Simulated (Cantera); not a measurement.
Input: 1 mol acetone, 1.8 mol H₂, 0.35 mol N₂, 0.49 mol CO₂, at 10.0 mbar.

These are equilibrium values from Cantera (NASA tables, ideal gas, pure condensed phases), not measurements of a reactor. The feed counts by its element totals alone. Rates play no part. All values below are at 2873 K.

| species | before | after |
|---|---|---|
| N₂ | 0.0275 | 0.477 |
| H | 0.501 | 0.290 |
| CO | 0.205 | 0.0998 |
| H₂ | 0.227 | 0.0762 |
| HCN | 0.0126 | 0.0288 |
| C₂N₂ | 1.50e-5 | 0.000234 |
| N | 9.83e-6 | 4.09e-5 |
| CN | 0.00252 | 0.00998 |
| CNC | 3.97e-6 | 1.49e-5 |
| C₄H₂ | 0.000169 | 4.65e-5 |
| C₂H₂ (vinylidene) | 2.23e-5 | 6.76e-6 |
| C(graphite), mol | 0.838 | 0 |
Gas species are given as mole fractions.

Task: Name the change that produced these shifts.
(A) CO₂ from 0.49 to 5.3 mol
(B) acetone replaced by CH₃OH
(C) N₂ from 0.35 to 9.9 mol
(D) CO₂ from 0.49 to 0.12 mol

Result: C, N₂ from 0.35 to 9.9 mol
